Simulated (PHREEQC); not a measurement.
Solution (20 °C): 4.6 mmol/kgw CuSO4, 0.5 mmol/kgw HNO3 and 27 mmol/kgw Na2SO4. Closed to the air; pH follows from the charge balance.

Equilibrium calculation in PHREEQC: ion-association model, wateq4f.dat.

**Question.** Give the saturation index SI = log(IAP/K) of Antlerite (Cu3(OH)4SO4), Tenorite (CuO), Cu(OH)2 (Cu(OH)2), before anything precipitates. Which could form?

**Answer.** Antlerite -4.52; Tenorite -3.44; Cu(OH)2 -4.46. All of them are undersaturated. (pH 3.67.)
